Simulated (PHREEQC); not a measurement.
A solution holds 0.094 mol/kgw CsI and 0.14 mol/kgw NaHSO4, at 25 °C. Closed to the air; pH follows from the charge balance.

Computed with PHREEQC (ion-association model, wateq4f.dat).

This is a speciation only: nothing precipitates in the calculation.

### Question
Order these S species by the share of S that they hold, largest first: SO4-2, HSO4-, NaSO4-.

### Answer
HSO4- (57 %), SO4-2 (37 %), NaSO4- (5.9 %)

The pH is 1.33 and the ionic strength 0.337 mol/kgw.
